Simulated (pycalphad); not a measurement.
CALPHAD calculation (pycalphad, COST 507 light-alloy database (1999)), 1 atm. The database dates from 1999; later assessments differ in places, in temperatures and in the compounds included. Amounts are mole fractions of atoms. Diffusion is slow at the low end, where real alloys seldom reach equilibrium.

Task: Give the equilibrium state of Si-0.23Mn (at.%) at 650 K.

Result: diamond (Si), fraction 0.994, with no Mn at.%; MN11SI19, fraction 0.006, with 36.7 Mn at.%.

Task: Give the equilibrium state of Si-0.23Mn (at.%) at 1600 K.

Result: 
```
T = 1600.00 K, P = 101325 Pa, N = 1 mol of atoms
G = -63167 J/mol, H = 34038 J/mol, S = 60.75 J/(mol K)  (SER reference)
chemical potentials (J/mol): Si -62900, Mn -178806
phase             fraction      x(Si)      x(Mn)
DIAMOND_A4          0.9850     1.0000       none
LIQUID              0.0150     0.8463     0.1537
```

Database names, with the compositions (at.%) that they take in these runs: MN11SI19: Si 63 Mn 37. DIAMOND_A4 is diamond (Si). An entry "none" or "no" means that the model of the phase leaves that element out.
